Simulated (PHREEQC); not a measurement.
PHREEQC input (ion-association model, wateq4f.dat):

```
SOLUTION 1
  temp 25
  units mol/kgw
  pH 7 charge
  S(6) 0.1
  Mn(2) 0.1
END
```

Output (species under 1e-12 mol/kgw left out):

```
Initial solution 1.

-----------------------------Solution composition------------------------------

	Elements           Molality       Moles

	Mn(2)             1.000e-01   1.000e-01
	S(6)              1.000e-01   1.000e-01

----------------------------Description of solution----------------------------

                                       pH  =   6.364      Charge balance
                                       pe  =   4.000
                        Activity of water  =   0.997
                 Ionic strength (mol/kgw)  =   2.182e-01
                       Mass of water (kg)  =   1.000e+00
                 Total alkalinity (eq/kg)  =   5.110e-15
                       Temperature (°C)  =  25.00
                  Electrical balance (eq)  =   8.592e-10
 Percent error, 100*(Cat-|An|)/(Cat+|An|)  =   0.00
                               Iterations  =   7
                                  Total H  = 1.110124e+02
                                  Total O  = 5.590622e+01

----------------------------Distribution of species----------------------------

                                               Log       Log       Log    mole V
   Species          Molality    Activity  Molality  Activity     Gamma  cm³/mol

   H+              5.440e-07   4.320e-07    -6.264    -6.364    -0.100      0.00
   OH-             3.302e-08   2.311e-08    -7.481    -7.636    -0.155     (0)
   H2O             5.551e+01   9.974e-01     1.744    -0.001     0.000     18.07
Mn(2)         1.000e-01
   Mn+2            5.454e-02   1.740e-02    -1.263    -1.759    -0.496     (0)
   MnSO4           4.545e-02   4.780e-02    -1.342    -1.321     0.022     (0)
   MnOH+           1.408e-06   1.033e-06    -5.851    -5.986    -0.135     (0)
S(6)          1.000e-01
   SO4-2           5.455e-02   1.545e-02    -1.263    -1.811    -0.548     (0)
   MnSO4           4.545e-02   4.780e-02    -1.342    -1.321     0.022     (0)
   HSO4-           8.975e-07   6.488e-07    -6.047    -6.188    -0.141     (0)

------------------------------Saturation indices-------------------------------

  Phase               SI** log IAP   log K(298 K,   1 atm)

  Birnessite      -11.90     31.70   43.60  MnO2
  H2(g)           -20.73    -23.88   -3.15  H2
  H2O(g)           -1.51     -0.00    1.51  H2O
  Hausmannite      -7.40     53.63   61.03  Mn3O4
  Manganite        -4.01     21.33   25.34  MnOOH
  MnSO4            -6.24     -3.57    2.67  MnSO4
  Nsutite         -10.87     31.70   42.56  MnO2
  O2(g)           -41.73    -44.62   -2.89  O2
  Pyrochroite      -4.23     10.97   15.20  Mn(OH)2
  Pyrolusite       -9.68     31.70   41.38  MnO2

**For a gas, SI = log10(fugacity). Fugacity = pressure * phi / 1 atm.
  For ideal gases, phi = 1.
```

Precipitation was switched off in this run. Complexes and solids missing from the database can't appear. Rows of some solids may be left out of the saturation table. The pe isn't typed and stays at its default of 4, so the indices of metals, sulfur and redox gases mean little.
